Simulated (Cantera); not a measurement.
Source: NASA polynomial tables (part measured, part estimated), evaluated in Cantera. Values are per mole of reaction as written; species without (g) are pure solids or liquids, kept so even where they would boil at 1 bar.

2 CrN + O(g) → N2O(g) + 2 Cr, with ΔH° = 66.9 kJ and ΔS° = 31.5 J/K at 300 K.

Problem. How far is the shortcut ΔG° ≈ ΔH°(300 K) − T·ΔS°(300 K) from the full temperature-dependent value at 450, 650, 850, 1050, 1250, 1450, 1650, 1850 K?

Solution. 
```
T (K)  shortcut (kJ)  full (kJ)  difference (kJ)  difference in log10 K
-----  -------------  ---------  ---------------  ---------------------
450             52.8       53.8             -1.1                   0.12
650             46.5       50.8             -4.3                   0.35
850             40.2       48.8             -8.6                   0.53
1050            33.8       47.3            -13.5                   0.67
1250            27.5       46.2            -18.6                   0.78
1450            21.2       45.0            -23.8                   0.86
1650            14.9       43.7            -28.8                   0.91
1850             8.6       42.1            -33.5                   0.94
```
The shortcut ignores the heat-capacity change of the reaction.
